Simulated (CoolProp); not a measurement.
A single-stage vapour-compression cycle with the fluid: evaporating at 275.15 K (dew point), condensing at 338.15 K (bubble point), superheat 10 K, subcooling 5 K, compressor efficiency 0.85, no pressure losses. The same conditions are run with several fluids, on thermodynamics alone (safety and materials aside).

Computed with CoolProp (reference Helmholtz-energy equation of state of each fluid (R11: Jacobsen 1992; R1234yf: Lemmon 2022; R21: Platzer 1990; cyclopentane: Gedanitz 2015; n-butane: Bücker 2006; R1233zd(E): Akasaka 2022)). The equations of Platzer and Polt are older, rougher fits.

Problem. Rank R11, R1234yf, R21, cyclopentane, n-butane, R1233zd(E) by cooling COP, highest first.

Solution. cyclopentane (3.16), R11 (3.11), R21 (3.07), R1233zd(E) (2.95), n-butane (2.86), R1234yf (2.40)

```tsv
fluid	pressure ratio	discharge temperature (K)	refrigerating effect (kJ/kg)	volumetric capacity (kJ/m³)
R11	8.19	368.4	143	370
R1234yf	5.43	347.4	88.6	1590
R21	7.71	390.5	187	643
cyclopentane	10.6	366.4	326	152
n-butane	6.47	346.3	256	726
R1233zd(E)	8.48	351.4	140	416
```
